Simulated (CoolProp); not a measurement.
A simple Rankine cycle with CF3OCH3 (HFE-143m): condensing at 318.15 K, boiler at 2.53 MPa, turbine inlet 364.6 K, turbine efficiency 0.85, pump efficiency 0.7, no recuperator. Each further row changes one setting.

Computed with CoolProp (reference Helmholtz-energy equation of state, Akasaka 2012).

| case | thermal efficiency (%) | net work (kJ/kg) | heat in (kJ/kg) | turbine exit temperature (K) | volume ratio over the turbine |
|---|---|---|---|---|---|
| as stated | 7.7 | [?] | 179 | 323.6 | 2.97 |
| turbine inlet 384.6 K | 7.9 | 16.7 | 211 | 347.9 | 2.77 |
| condensing temperature 310.15 K | 9.0 | [?] | 191 | [?] | 3.71 |
| boiler pressure 1.77 MPa | 5.3 | [?] | 199 | 343.0 | 1.86 |
| turbine efficiency 0.75 | 6.6 | [?] | 179 | 325.1 | 3.01 |

Question: Complete the blanks.

Answer: 
- as stated, net work (kJ/kg): 13.7
- condensing temperature 310.15 K, net work (kJ/kg): 17.3
- condensing temperature 310.15 K, turbine exit temperature (K): 316.3
- boiler pressure 1.77 MPa, net work (kJ/kg): 10.5
- turbine efficiency 0.75, net work (kJ/kg): 11.9
